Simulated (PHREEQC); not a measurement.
# Brine

Make-up at 20 °C: 2.6 mol/kgw NaCl and 0.62 mol/kgw SrCl2. It is in equilibrium with CO2 at log p = -3.5 (atm). Otherwise closed; pH follows from the charge balance.

All values are PHREEQC results (Pitzer model, pitzer.dat), not measurements.

**Question.** Give the saturation index SI = log(IAP/K) of Nahcolite (NaHCO3), Halite (NaCl), before anything precipitates. Which could form?

**Answer.** Nahcolite -5.34; Halite -0.77. All of them are undersaturated. (pH 5.19.)

In brines, pH and single-ion activities rest on the MacInnes convention.
